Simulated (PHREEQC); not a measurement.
PHREEQC input (ion-association model, wateq4f.dat):

```
SOLUTION 1
  temp 20
  units mmol/kgw
  pH 7 charge
  S(6) 23.7
  Fe(2) 4.7
  Cl 84
  Zn 42
  F 0.12
  Na 38.12
END
```

Output:

```
Initial solution 1.

-----------------------------Solution composition------------------------------

	Elements           Molality       Moles

	Cl                8.400e-02   8.400e-02
	F                 1.200e-04   1.200e-04
	Fe(2)             4.700e-03   4.700e-03
	Na                3.812e-02   3.812e-02
	S(6)              2.370e-02   2.370e-02
	Zn                4.200e-02   4.200e-02

----------------------------Description of solution----------------------------

                                       pH  =   5.375      Charge balance
                                       pe  =   4.000
                        Activity of water  =   0.997
                 Ionic strength (mol/kgw)  =   1.541e-01
                       Mass of water (kg)  =   1.000e+00
                 Total alkalinity (eq/kg)  =   3.594e-17
                       Temperature (°C)  =  20.00
                  Electrical balance (eq)  =   5.989e-16
 Percent error, 100*(Cat-|An|)/(Cat+|An|)  =   0.00
                               Iterations  =  10
                                  Total H  = 1.110124e+02
                                  Total O  = 5.560102e+01

----------------------------Distribution of species----------------------------

                                               Log       Log       Log    mole V
   Species          Molality    Activity  Molality  Activity     Gamma  cm³/mol

   H+              5.206e-06   4.212e-06    -5.283    -5.375    -0.092      0.00
   OH-             2.202e-09   1.607e-09    -8.657    -8.794    -0.137     (0)
   H2O             5.551e+01   9.970e-01     1.744    -0.001     0.000     18.05
Cl            8.400e-02
   Cl-             8.178e-02   5.998e-02    -1.087    -1.222    -0.135     (0)
   ZnCl+           1.882e-03   1.392e-03    -2.725    -2.856    -0.131     (0)
   FeCl+           1.466e-04   1.110e-04    -3.834    -3.955    -0.121     (0)
   ZnCl2           8.267e-05   8.566e-05    -4.083    -4.067     0.015     (0)
   ZnCl3-          7.562e-06   5.592e-06    -5.121    -5.252    -0.131     (0)
   ZnOHCl          4.895e-06   5.072e-06    -5.310    -5.295     0.015     (0)
   ZnCl4-2         4.914e-07   1.615e-07    -6.309    -6.792    -0.483     (0)
F             1.200e-04
   F-              1.029e-04   7.511e-05    -3.987    -4.124    -0.137     (0)
   ZnF+            1.413e-05   1.074e-05    -4.850    -4.969    -0.119     (0)
   FeF+            1.325e-06   1.007e-06    -5.878    -5.997    -0.119     (0)
   NaF             1.186e-06   1.229e-06    -5.926    -5.911     0.015     (0)
   HF              4.189e-07   4.340e-07    -6.378    -6.362     0.015     (0)
   HF2-            1.644e-10   1.199e-10    -9.784    -9.921    -0.137     (0)
   H2F2            5.662e-13   5.867e-13   -12.247   -12.232     0.015     (0)
Fe(2)         4.700e-03
   Fe+2            3.762e-03   1.340e-03    -2.425    -2.873    -0.448     (0)
   FeSO4           7.899e-04   8.184e-04    -3.102    -3.087     0.015     (0)
   FeCl+           1.466e-04   1.110e-04    -3.834    -3.955    -0.121     (0)
   FeF+            1.325e-06   1.007e-06    -5.878    -5.997    -0.119     (0)
   FeOH+           9.061e-08   6.860e-08    -7.043    -7.164    -0.121     (0)
   FeHSO4+         2.941e-08   2.235e-08    -7.532    -7.651    -0.119     (0)
   Fe(OH)2         8.570e-14   8.880e-14   -13.067   -13.052     0.015     (0)
   Fe(OH)3-        9.811e-19   7.428e-19   -18.008   -18.129    -0.121     (0)
H(0)          2.551e-22
   H2              1.275e-22   1.321e-22   -21.894   -21.879     0.015     (0)
Na            3.812e-02
   Na+             3.744e-02   2.843e-02    -1.427    -1.546    -0.120     (0)
   NaSO4-          6.809e-04   5.199e-04    -3.167    -3.284    -0.117     (0)
   NaF             1.186e-06   1.229e-06    -5.926    -5.911     0.015     (0)
O(0)          0.000e+00
   O2              0.000e+00   0.000e+00   -50.281   -50.266     0.015     (0)
S(6)          2.370e-02
   SO4-2           1.163e-02   3.768e-03    -1.934    -2.424    -0.489     (0)
   ZnSO4           8.845e-03   9.165e-03    -2.053    -2.038     0.015     (0)
   Zn(SO4)2-2      8.751e-04   2.919e-04    -3.058    -3.535    -0.477     (0)
   FeSO4           7.899e-04   8.184e-04    -3.102    -3.087     0.015     (0)
   NaSO4-          6.809e-04   5.199e-04    -3.167    -3.284    -0.117     (0)
   HSO4-           1.853e-06   1.387e-06    -5.732    -5.858    -0.126     (0)
   FeHSO4+         2.941e-08   2.235e-08    -7.532    -7.651    -0.119     (0)
Zn            4.200e-02
   Zn+2            3.028e-02   1.079e-02    -1.519    -1.967    -0.448     (0)
   ZnSO4           8.845e-03   9.165e-03    -2.053    -2.038     0.015     (0)
   ZnCl+           1.882e-03   1.392e-03    -2.725    -2.856    -0.131     (0)
   Zn(SO4)2-2      8.751e-04   2.919e-04    -3.058    -3.535    -0.477     (0)
   ZnCl2           8.267e-05   8.566e-05    -4.083    -4.067     0.015     (0)
   ZnF+            1.413e-05   1.074e-05    -4.850    -4.969    -0.119     (0)
   ZnCl3-          7.562e-06   5.592e-06    -5.121    -5.252    -0.131     (0)
   ZnOHCl          4.895e-06   5.072e-06    -5.310    -5.295     0.015     (0)
   ZnOH+           2.505e-06   1.904e-06    -5.601    -5.720    -0.119     (0)
   ZnCl4-2         4.914e-07   1.615e-07    -6.309    -6.792    -0.483     (0)
   Zn(OH)2         7.343e-09   7.609e-09    -8.134    -8.119     0.015     (0)
   Zn(OH)3-        7.493e-15   5.695e-15   -14.125   -14.245    -0.119     (0)
   Zn(OH)4-2       6.403e-22   2.136e-22   -21.194   -21.670    -0.477     (0)

------------------------------Saturation indices-------------------------------

  Phase               SI** log IAP   log K(293 K,   1 atm)

  Bianchite        -2.64     -4.40   -1.76  ZnSO4:6H2O
  Goslarite        -2.40     -4.40   -2.00  ZnSO4:7H2O
  H2(g)           -18.75    -21.88   -3.13  H2
  H2O(g)           -1.64     -0.00    1.64  H2O
  Halite           -4.34     -2.77    1.57  NaCl
  Melanterite      -3.03     -5.31   -2.27  FeSO4:7H2O
  Mirabilite       -4.18     -5.53   -1.35  Na2SO4:10H2O
  O2(g)           -47.41    -50.27   -2.85  O2
  Thenardite       -5.34     -5.52   -0.17  Na2SO4
  Zincite(c)       -2.63      8.78   11.41  ZnO
  Zincosite        -7.64     -4.39    3.25  ZnSO4
  Zn(OH)2-a        -3.67      8.78   12.45  Zn(OH)2
  Zn(OH)2-b        -2.97      8.78   11.75  Zn(OH)2
  Zn(OH)2-c        -3.42      8.78   12.20  Zn(OH)2
  Zn(OH)2-e        -2.72      8.78   11.50  Zn(OH)2
  Zn(OH)2-g        -2.93      8.78   11.71  Zn(OH)2
  Zn2(OH)2SO4      -3.11      4.39    7.50  Zn2(OH)2SO4
  Zn2(OH)3Cl       -4.23     10.97   15.20  Zn2(OH)3Cl
  Zn3O(SO4)2      -19.79      0.00   19.80  ZnO:2ZnSO4
  Zn4(OH)6SO4      -6.45     21.95   28.40  Zn4(OH)6SO4
  Zn5(OH)8Cl2      -7.79     30.71   38.50  Zn5(OH)8Cl2
  ZnCl2           -11.66     -4.41    7.25  ZnCl2
  ZnF2             -8.86    -10.22   -1.36  ZnF2
  ZnMetal         -36.18     -9.97   26.22  Zn
  ZnO(a)           -2.53      8.78   11.31  ZnO
  ZnSO4:H2O        -3.96     -4.39   -0.44  ZnSO4:H2O

**For a gas, SI = log10(fugacity). Fugacity = pressure * phi / 1 atm.
  For ideal gases, phi = 1.
```

No solid was allowed to form. Complexes and solids missing from the database can't appear. Fluoro complexes past AlF4- and FeF3 are missing from the database. Rows of some solids may be left out of the saturation table. The pe isn't typed and stays at its default of 4, so the indices of metals, sulfur and redox gases mean little.
